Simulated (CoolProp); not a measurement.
Isopentane at 470.11 K and 0.177 MPa is throttled through a valve to 0.106 MPa with no heat exchange. Each further row changes one setting.

Values from CoolProp's reference Helmholtz-energy equation of state, Lemmon 2006. It is a short technical equation, of lower accuracy than the large ones.

| case | temperature change (K) | final density (kg/m³) |
|---|---|---|
| as stated | ___ | ___ |
| outlet pressure 0.0318 MPa | ___ | 0.590 |
| outlet pressure 0.138 MPa | ___ | ___ |

What belongs in the gaps?


- as stated, temperature change (K): -0.5
- as stated, final density (kg/m³): 1.98
- outlet pressure 0.0318 MPa, temperature change (K): -1.0
- outlet pressure 0.138 MPa, temperature change (K): -0.3
- outlet pressure 0.138 MPa, final density (kg/m³): 2.58
